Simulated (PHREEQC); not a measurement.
PHREEQC input (ion-association model, wateq4f.dat):

```
SOLUTION_SPECIES
  PO4-3 + 3H+ = H3PO4  # constants of phreeqc.dat
    -log_k 21.721
    -delta_h -10.1 kJ
SOLUTION 1
  temp 20
  units mol/kgw
  pH 7 charge
  Cl 0.4036
  Fe(3) 0.13
  Cu(2) 0.0068
  P 0.003
  Na 0.0086
  S(6) 0.0028
END
```

Output (species under 1e-12 mol/kgw left out):

```
Initial solution 1.

-----------------------------Solution composition------------------------------

	Elements           Molality       Moles

	Cl                4.036e-01   4.036e-01
	Cu(2)             6.800e-03   6.800e-03
	Fe(3)             1.300e-01   1.300e-01
	Na                8.600e-03   8.600e-03
	P                 3.000e-03   3.000e-03
	S(6)              2.800e-03   2.800e-03

----------------------------Description of solution----------------------------

                                       pH  =   1.910      Charge balance
                                       pe  =   4.000
                        Activity of water  =   0.992
                 Ionic strength (mol/kgw)  =   5.002e-01
                       Mass of water (kg)  =   1.000e+00
                 Total alkalinity (eq/kg)  =  -2.600e-01
                       Temperature (°C)  =  20.00
                  Electrical balance (eq)  =  -2.276e-10
 Percent error, 100*(Cat-|An|)/(Cat+|An|)  =  -0.00
                               Iterations  =  15
                                  Total H  = 1.110511e+02
                                  Total O  = 5.554577e+01

----------------------------Distribution of species----------------------------

                                               Log       Log       Log    mole V
   Species          Molality    Activity  Molality  Activity     Gamma  cm³/mol

   H+              1.608e-02   1.231e-02    -1.794    -1.910    -0.116      0.00
   H2O             5.551e+01   9.922e-01     1.744    -0.003     0.000     18.05
Cl            4.036e-01
   Cl-             3.037e-01   1.961e-01    -0.517    -0.707    -0.190     (0)
   FeCl+2          6.099e-02   1.326e-02    -1.215    -1.878    -0.663     (0)
   FeCl2+          1.856e-02   1.365e-02    -1.731    -1.865    -0.134     (0)
   CuCl+           9.236e-04   6.024e-04    -3.035    -3.220    -0.186     (0)
   FeCl3           2.385e-04   2.676e-04    -3.623    -3.572     0.050     (0)
   CuCl2           5.351e-05   6.005e-05    -4.272    -4.222     0.050     (0)
   CuCl3-          5.855e-08   3.818e-08    -7.233    -7.418    -0.186     (0)
   CuCl4-2         1.535e-10   3.336e-11    -9.814   -10.477    -0.663     (0)
Cu(2)         6.800e-03
   Cu+2            5.808e-03   1.464e-03    -2.236    -2.835    -0.599     (0)
   CuCl+           9.236e-04   6.024e-04    -3.035    -3.220    -0.186     (0)
   CuCl2           5.351e-05   6.005e-05    -4.272    -4.222     0.050     (0)
   CuSO4           1.517e-05   1.702e-05    -4.819    -4.769     0.050     (0)
   CuCl3-          5.855e-08   3.818e-08    -7.233    -7.418    -0.186     (0)
   CuOH+           1.808e-09   1.179e-09    -8.743    -8.928    -0.186     (0)
   CuCl4-2         1.535e-10   3.336e-11    -9.814   -10.477    -0.663     (0)
   Cu2(OH)2+2      1.258e-12   3.674e-13   -11.900   -12.435    -0.534     (0)
Fe(3)         1.300e-01
   FeCl+2          6.099e-02   1.326e-02    -1.215    -1.878    -0.663     (0)
   Fe+3            2.905e-02   2.630e-03    -1.537    -2.580    -1.043     (0)
   FeCl2+          1.856e-02   1.365e-02    -1.731    -1.865    -0.134     (0)
   Fe2(OH)2+4      4.694e-03   3.417e-05    -2.328    -4.466    -2.138     (0)
   FeOH+2          4.666e-03   1.014e-03    -2.331    -2.994    -0.663     (0)
   FeH2PO4+2       2.997e-03   6.938e-04    -2.523    -3.159    -0.635     (0)
   FeSO4+          2.226e-03   1.520e-03    -2.653    -2.818    -0.166     (0)
   Fe3(OH)4+5      5.578e-04   2.547e-07    -3.253    -6.594    -3.341     (0)
   FeCl3           2.385e-04   2.676e-04    -3.623    -3.572     0.050     (0)
   FeHSO4+2        1.725e-04   5.039e-05    -3.763    -4.298    -0.534     (0)
   Fe(OH)2+        3.217e-05   2.232e-05    -4.493    -4.651    -0.159     (0)
   Fe(SO4)2-       2.614e-06   1.922e-06    -5.583    -5.716    -0.134     (0)
   FeHPO4+         4.137e-09   2.880e-09    -8.383    -8.541    -0.157     (0)
   Fe(OH)3         1.654e-10   1.856e-10    -9.781    -9.731     0.050     (0)
Na            8.600e-03
   Na+             8.597e-03   6.113e-03    -2.066    -2.214    -0.148     (0)
   NaSO4-          2.522e-06   1.749e-06    -5.598    -5.757    -0.159     (0)
P             3.000e-03
   FeH2PO4+2       2.997e-03   6.938e-04    -2.523    -3.159    -0.635     (0)
   H3PO4           1.490e-06   1.672e-06    -5.827    -5.777     0.050     (0)
   H2PO4-          1.413e-06   9.800e-07    -5.850    -6.009    -0.159     (0)
   FeHPO4+         4.137e-09   2.880e-09    -8.383    -8.541    -0.157     (0)
   HPO4-2          2.209e-11   4.803e-12   -10.656   -11.319    -0.663     (0)
S(6)          2.800e-03
   FeSO4+          2.226e-03   1.520e-03    -2.653    -2.818    -0.166     (0)
   SO4-2           2.841e-04   5.897e-05    -3.547    -4.229    -0.683     (0)
   FeHSO4+2        1.725e-04   5.039e-05    -3.763    -4.298    -0.534     (0)
   HSO4-           9.495e-05   6.345e-05    -4.023    -4.198    -0.175     (0)
   CuSO4           1.517e-05   1.702e-05    -4.819    -4.769     0.050     (0)
   Fe(SO4)2-       2.614e-06   1.922e-06    -5.583    -5.716    -0.134     (0)
   NaSO4-          2.522e-06   1.749e-06    -5.598    -5.757    -0.159     (0)

------------------------------Saturation indices-------------------------------

  Phase               SI** log IAP   log K(293 K,   1 atm)

  Antlerite       -13.40     -5.11    8.29  Cu3(OH)4SO4
  Atacamite        -8.23     -0.66    7.57  Cu2(OH)3Cl
  Brochantite     -19.47     -4.13   15.34  Cu4(OH)6SO4
  Chalcanthite     -4.42     -7.08   -2.66  CuSO4:5H2O
  Cu(OH)2          -7.85      0.98    8.83  Cu(OH)2
  Cu3(PO4)2       -15.25    -52.10  -36.85  Cu3(PO4)2
  Cu3(PO4)2:3H2O  -16.99    -52.11  -35.12  Cu3(PO4)2:3H2O
  CuOCuSO4        -18.06     -6.08   11.97  CuO:CuSO4
  CuSO4           -10.30     -7.06    3.24  CuSO4
  Fe(OH)2.7Cl.3     5.39      2.35   -3.04  Fe(OH)2.7Cl0.3
  Fe(OH)3(a)       -1.75      3.14    4.89  Fe(OH)3
  Goethite          3.96      3.14   -0.82  FeOOH
  H2(g)           -11.82    -14.95   -3.13  H2
  H2O(g)           -1.64     -0.00    1.64  H2O
  Halite           -4.49     -2.92    1.57  NaCl
  Hematite          9.91      6.29   -3.62  Fe2O3
  Jarosite-Na      -2.15     -6.98   -4.83  NaFe3(SO4)2(OH)6
  JarositeH        -1.97     -6.67   -4.70  (H3O)Fe3(SO4)2(OH)6
  Langite         -21.42     -4.13   17.29  Cu4(OH)6SO4:H2O
  Maghemite        -0.10      6.29    6.39  Fe2O3
  Melanothallite   -8.13     -4.25    3.88  CuCl2
  Mirabilite       -7.34     -8.69   -1.35  Na2SO4:10H2O
  O2(g)           -61.28    -64.13   -2.85  O2
  Strengite         1.99    -24.39  -26.37  FePO4:2H2O
  Tenorite         -6.83      0.98    7.81  CuO
  Thenardite       -8.48     -8.66   -0.17  Na2SO4

**For a gas, SI = log10(fugacity). Fugacity = pressure * phi / 1 atm.
  For ideal gases, phi = 1.
```

No solid was allowed to form. Saturation is exceeded, for instance for Strengite, Hematite (slow to form); the values hold only as long as no solid forms. H3PO4, which wateq4f.dat lacks, is added to it with the constant of phreeqc.dat. The database has no phosphate complexes of Cu. Rows of some solids may be left out of the saturation table. The pe isn't typed and stays at its default of 4, so the indices of metals, sulfur and redox gases mean little.
